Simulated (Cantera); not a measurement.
A perfectly stirred reactor is fed with CH4 : CO2 = 1 : 0.56 (molar parts), at 3750 Torr; it is held at 1923 K, and followed from long to short residence time.

Cantera simulation using GRI-Mech 3.0 (53 species, 325 reactions); the numbers are that mechanism's predictions, not measurements. GRI-Mech 3.0 stops at C3 and has no aromatics, soot or wall deposition, so with more carbon than oxygen in the feed, carbon stays in small species such as C2H2 where larger ones or solid carbon would form.

x: mole fraction; the columns are a selection and need not sum to one.

| τ (s) | x CH4 | x CO2 | x H2O2 | x CH2CO | x O2 |
|---|---|---|---|---|---|
| 3.4 | 0.0134 | 0.000332 | <1e-12 | ? | <1e-12 |
| 1.4 | 0.0141 | 0.000775 | <1e-12 | ? | <1e-12 |
| 0.61 | 0.0154 | 0.00166 | <1e-12 | ? | <1e-12 |
| 0.26 | 0.0181 | 0.00340 | <1e-12 | ? | 3.47e-12 |
| 0.11 | 0.0227 | 0.00651 | <1e-12 | ? | 1.20e-11 |
| 0.046 | 0.0301 | 0.0116 | 1.72e-12 | ? | 3.45e-11 |
| 0.019 | 0.0416 | 0.0197 | 4.10e-12 | ? | 8.25e-11 |
| 0.0082 | 0.0580 | 0.0323 | 7.46e-12 | ? | 1.58e-10 |
| 0.0035 | 0.0836 | 0.0545 | 1.04e-11 | ? | 2.50e-10 |

**Question.** What belongs in the gaps?

**Answer.** 
- 3.4, x CH2CO: 2.74e-6
- 1.4, x CH2CO: 3.45e-6
- 0.61, x CH2CO: 4.94e-6
- 0.26, x CH2CO: 8.09e-6
- 0.11, x CH2CO: 1.43e-5
- 0.046, x CH2CO: 2.55e-5
- 0.019, x CH2CO: 4.31e-5
- 0.0082, x CH2CO: 6.38e-5
- 0.0035, x CH2CO: 8.13e-5
